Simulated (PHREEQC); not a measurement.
Part of a PHREEQC output (ion-association model, wateq4f.dat) (species under 1e-09 mol/kgw left out):

```
Initial solution 1.

-----------------------------Solution composition------------------------------

	Elements           Molality       Moles

	Mn(2)             5.700e-02   5.700e-02
	S(6)              2.830e-01   2.830e-01
	Zn                4.600e-02   4.600e-02

----------------------------Description of solution----------------------------

                                       pH  =   1.048      Charge balance
                                       pe  =   4.000
                        Activity of water  =   0.992
                 Ionic strength (mol/kgw)  =   3.732e-01
                       Mass of water (kg)  =   1.000e+00
                 Total alkalinity (eq/kg)  =  -3.600e-01
                       Temperature (°C)  =  90.00
                  Electrical balance (eq)  =   9.324e-17
 Percent error, 100*(Cat-|An|)/(Cat+|An|)  =   0.00
                               Iterations  =  11
                                  Total H  = 1.113724e+02
                                  Total O  = 5.663822e+01

----------------------------Distribution of species----------------------------

                                               Log       Log       Log    mole V
   Species          Molality    Activity  Molality  Activity     Gamma  cm³/mol

   H+              1.192e-01   8.951e-02    -0.924    -1.048    -0.125      0.00
   H2O             5.551e+01   9.918e-01     1.744    -0.004     0.000     18.66
Mn(2)         5.700e-02
   Mn+2            4.239e-02   9.794e-03    -1.373    -2.009    -0.636     (0)
   MnSO4           1.461e-02   1.592e-02    -1.835    -1.798     0.037     (0)
S(6)          2.830e-01
   HSO4-           2.408e-01   1.574e-01    -0.618    -0.803    -0.185     (0)
   SO4-2           1.718e-02   3.302e-03    -1.765    -2.481    -0.716     (0)
   MnSO4           1.461e-02   1.592e-02    -1.835    -1.798     0.037     (0)
   ZnSO4           8.980e-03   9.785e-03    -2.047    -2.009     0.037     (0)
   Zn(SO4)2-2      7.353e-04   1.741e-04    -3.134    -3.759    -0.626     (0)
Zn            4.600e-02
   Zn+2            3.629e-02   8.382e-03    -1.440    -2.077    -0.636     (0)
   ZnSO4           8.980e-03   9.785e-03    -2.047    -2.009     0.037     (0)
   Zn(SO4)2-2      7.353e-04   1.741e-04    -3.134    -3.759    -0.626     (0)
   ZnOH+           8.363e-09   5.834e-09    -8.078    -8.234    -0.156     (0)

------------------------------Saturation indices-------------------------------

  Phase               SI** log IAP   log K(363 K,   1 atm)

  Bianchite        -2.79     -4.58   -1.79  ZnSO4:6H2O
  Birnessite      -33.42     10.18   43.60  MnO2
  Goslarite        -3.06     -4.58   -1.53  ZnSO4:7H2O
  H2(g)           -10.10    -13.48   -3.38  H2
  H2O(g)           -0.13     -0.00    0.13  H2O
  Hausmannite     -37.48     10.34   47.83  Mn3O4
  Manganite       -20.21      5.13   25.34  MnOOH
  MnSO4            -5.13     -4.49    0.64  MnSO4
  Nsutite         -32.39     10.18   42.56  MnO2
  O2(g)           -45.10    -48.21   -3.11  O2
  Pyrochroite     -15.12      0.08   15.20  Mn(OH)2
  Pyrolusite      -22.66     10.18   32.84  MnO2
  Zincite(c)       -8.26      0.02    8.27  ZnO
  Zincosite        -5.05     -4.56    0.49  ZnSO4
  Zn(OH)2-a       -12.44      0.01   12.45  Zn(OH)2
  Zn(OH)2-b       -11.74      0.01   11.75  Zn(OH)2
  Zn(OH)2-c       -12.19      0.01   12.20  Zn(OH)2
  Zn(OH)2-e       -11.49      0.01   11.50  Zn(OH)2
  Zn(OH)2-g       -11.70      0.01   11.71  Zn(OH)2
  Zn2(OH)2SO4     -12.05     -4.55    7.50  Zn2(OH)2SO4
  Zn3O(SO4)2      -19.99     -9.10   10.89  ZnO:2ZnSO4
  Zn4(OH)6SO4     -32.92     -4.52   28.40  Zn4(OH)6SO4
  ZnMetal         -31.01    -10.08   20.93  Zn
  ZnO(a)          -11.29      0.02   11.31  ZnO
  ZnSO4:H2O        -2.60     -4.56   -1.97  ZnSO4:H2O

**For a gas, SI = log10(fugacity). Fugacity = pressure * phi / 1 atm.
  For ideal gases, phi = 1.
```

Q: What share of the Zn does its main species hold, and what mean charge does dissolved Zn carry?

A: Zn+2 holds 79 % of the Zn; over all its species the charge per Zn is 1.55.

Precipitation was switched off in this run. Species that the database lacks are ignored. At this temperature some constants are extrapolated from 25 °C, and those without enthalpy data are left unchanged. Rows of some solids may be left out of the saturation table. The pe isn't typed and stays at its default of 4, so the indices of metals, sulfur and redox gases mean little. Solids whose constants lack an enthalpy keep their 25 °C log K in the table.
